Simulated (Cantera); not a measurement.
Charge: 1 mol C2H2, 0.35 mol O2, 0.27 mol N2, held at 750 Torr.

These are equilibrium values from Cantera (NASA tables, ideal gas, pure condensed phases), not measurements of a reactor. Candidate condensed phases: C, C6H6, C7H8, C8H18, H2O; 136 gas species. Equilibrium is a limit: real reactors are often held back by kinetics, nucleation or transport.

Problem. At 798 K, list the 6 most abundant gas species with their mole fractions, and the condensed phases.

Solution. H2 0.284, H2O 0.241, N2 0.203, CO2 0.125, CH4 0.112, CO 0.0344. Condensed: C(graphite).
